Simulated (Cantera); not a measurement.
What does this Cantera script print?

```python
import numpy as np
import cantera as ct

gas_names = """
    O2 N2
""".split()
cond_names = """
    AL(L) ALN(s) AL2O3(a)
""".split()


# ... load() reads the species with a 1 bar reference pressure and builds the phases ...
species = {s.name: s for s in load("nasa_gas.yaml", gas_names) + load("nasa_condensed.yaml", cond_names)}
T = 1300
g = {n: (s.thermo.h(T) - T * s.thermo.s(T)) / (ct.gas_constant * T * np.log(10)) for n, s in species.items()}
valid = cond_names  # the entries whose range holds T


def stable(la, lb):
    # potentials (over RT ln 10) of the two non-metals from log10 p(O2) and log10 p(N2) in bar
    mu = {}
    mu["O"] = (g["O2"] + la) / 2
    mu["N"] = (g["N2"] + lb) / 2
    cost = {}
    for n in valid:
        c = species[n].composition
        cost[n] = (g[n] - sum(c.get(e, 0) * m for e, m in mu.items())) / c["Al"]
    return min(cost, key=cost.get)


results = []
for lb in [0, -1.2, -2.4, -3.7, -4.9, -6.1, -7.3, -8.6, -9.8, -11]:
    row = [stable(la, lb) for la in [-33, -30.6, -28.3, -25.9, -23.6, -21.2, -18.9, -16.5, -14.1, -11.8, -9.4, -7.1, -4.7, -2.4, 0]]
    results.append(row)
    print(f"{lb:6.1f}  " + " ".join(f"{valid.index(n):x}" for n in row))
print("key: " + ", ".join(f"{i:x} {n}" for i, n in enumerate(valid)))
```

Result:

```
   0.0  1 1 1 1 2 2 2 2 2 2 2 2 2 2 2
  -1.2  1 1 1 1 2 2 2 2 2 2 2 2 2 2 2
  -2.4  1 1 1 2 2 2 2 2 2 2 2 2 2 2 2
  -3.7  1 1 1 2 2 2 2 2 2 2 2 2 2 2 2
  -4.9  1 1 1 2 2 2 2 2 2 2 2 2 2 2 2
  -6.1  1 1 2 2 2 2 2 2 2 2 2 2 2 2 2
  -7.3  1 1 2 2 2 2 2 2 2 2 2 2 2 2 2
  -8.6  1 1 2 2 2 2 2 2 2 2 2 2 2 2 2
  -9.8  1 2 2 2 2 2 2 2 2 2 2 2 2 2 2
 -11.0  1 2 2 2 2 2 2 2 2 2 2 2 2 2 2
key: 0 AL(L), 1 ALN(s), 2 AL2O3(a)
```

Source: NASA polynomial tables (part measured, part estimated), evaluated in Cantera.
